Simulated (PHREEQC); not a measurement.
NH3 is added in steps, without added water, to 1 kg of water holding 2.8 mmol/kgw HF, 54 mmol/kgw KF, 0.00063 mmol/kgw H4SiO4 and 120 mmol/kgw HCl, at 25 °C. Oxygen alone is held at its pressure in air (log pO2 = -0.68). The system is closed to CO2. Precipitation was switched off in this run.

Base run: PHREEQC, ion-association model, wateq4f.dat. Each further column changes one thing. The table gives H4SiO4 (mol/kgw).

```
NH3 added (mol)      base  diluted 5-fold with water  HCl replaced by NaCl at the same molality  temperature from 25 to 35 °C  solids may form
---------------  --------  -------------------------  -----------------------------------------  ----------------------------  ---------------
0                4.90e-13                   7.01e-11                                   1.48e-11                      2.52e-12         4.90e-13
0.05             4.90e-14                    9.11e-8                                    7.80e-8                      2.44e-13         4.90e-14
0.1                     0                    5.90e-8                                    4.47e-8                      4.49e-14                0
0.15              5.68e-7                    4.37e-8                                    3.27e-8                       5.85e-7          5.68e-7
0.2               4.81e-7                    3.47e-8                                    2.64e-8                       5.17e-7          4.81e-7
0.25              4.17e-7                    2.88e-8                                    2.24e-8                       4.63e-7          4.17e-7
0.3               3.68e-7                    2.46e-8                                    1.97e-8                       4.19e-7          3.68e-7
```

wateq4f.dat counts part of the HF as a dimer, H2F2, which phreeqc.dat doesn't know; its constant is uncertain. SiF6-2 is the database's only silicon fluoride. Solids allowed in the column 'solids may form': SiO2(a).
